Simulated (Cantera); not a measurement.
Gas-phase reforming

An isothermal, constant-pressure homogeneous reactor starts with CH4 : CO2 = 1 : 0.28 (molar parts), at 2150 K and 2480 Torr.

Model: GRI-Mech 3.0 (53 species, 325 reactions), integrated in Cantera. GRI-Mech 3.0 stops at C3 and has no aromatics, soot or wall deposition, so with more carbon than oxygen in the feed, carbon stays in small species such as C2H2 where larger ones or solid carbon would form.

```json
[
 {"t (s)": "0.000100", "x CH4": "0.0640", "x CO2": "0.0482", "x H2O2": "2.80e-11", "x HCO": "4.56e-7", "x HO2": "2.15e-11", "x CH2O": "1.13e-5"},
 {"t (s)": "0.000236", "x CH4": "0.0293", "x CO2": "0.0125", "x H2O2": "4.05e-11", "x HCO": "3.23e-7", "x HO2": "1.45e-11", "x CH2O": "4.68e-6"},
 {"t (s)": "0.000556", "x CH4": "0.0174", "x CO2": "0.00446", "x H2O2": "2.84e-11", "x HCO": "2.98e-7", "x HO2": "8.26e-12", "x CH2O": "2.24e-6"},
 {"t (s)": "0.00131", "x CH4": "0.0131", "x CO2": "0.00302", "x H2O2": "1.06e-11", "x HCO": "3.07e-7", "x HO2": "3.03e-12", "x CH2O": "1.06e-6"},
 {"t (s)": "0.00310", "x CH4": "0.00911", "x CO2": "0.00134", "x H2O2": "1.63e-12", "x HCO": "3.28e-7", "x HO2": "<1e-12", "x CH2O": "4.01e-7"},
 {"t (s)": "0.00730", "x CH4": "0.00544", "x CO2": "0.000232", "x H2O2": "<1e-12", "x HCO": "3.45e-7", "x HO2": "<1e-12", "x CH2O": "2.04e-7"},
 {"t (s)": "0.0172", "x CH4": "0.00416", "x CO2": "4.75e-6", "x H2O2": "<1e-12", "x HCO": "3.49e-7", "x HO2": "<1e-12", "x CH2O": "1.86e-7"},
 {"t (s)": "0.0406", "x CH4": "0.00412", "x CO2": "1.96e-7", "x H2O2": "<1e-12", "x HCO": "3.49e-7", "x HO2": "<1e-12", "x CH2O": "1.86e-7"},
 {"t (s)": "0.0959", "x CH4": "0.00412", "x CO2": "1.95e-7", "x H2O2": "<1e-12", "x HCO": "3.49e-7", "x HO2": "<1e-12", "x CH2O": "1.86e-7"},
 {"t (s)": "0.226", "x CH4": "0.00412", "x CO2": "1.95e-7", "x H2O2": "<1e-12", "x HCO": "3.49e-7", "x HO2": "<1e-12", "x CH2O": "1.86e-7"},
 {"t (s)": "0.533", "x CH4": "0.00412", "x CO2": "1.95e-7", "x H2O2": "<1e-12", "x HCO": "3.49e-7", "x HO2": "<1e-12", "x CH2O": "1.86e-7"},
 {"t (s)": "1.26", "x CH4": "0.00412", "x CO2": "1.95e-7", "x H2O2": "<1e-12", "x HCO": "3.49e-7", "x HO2": "<1e-12", "x CH2O": "1.86e-7"},
 {"t (s)": "2.97", "x CH4": "0.00412", "x CO2": "1.95e-7", "x H2O2": "<1e-12", "x HCO": "3.49e-7", "x HO2": "<1e-12", "x CH2O": "1.86e-7"},
 {"t (s)": "7.00", "x CH4": "0.00412", "x CO2": "1.95e-7", "x H2O2": "<1e-12", "x HCO": "3.49e-7", "x HO2": "<1e-12", "x CH2O": "1.86e-7"}
]
```
x: mole fraction; the columns are a selection and need not sum to one.

Equilibrium at this temperature and pressure: CH4 0.00412, CO2 1.96e-7, H2O2 <1e-12, HCO 3.49e-7, HO2 <1e-12, CH2O 1.86e-7 (gas phase only).
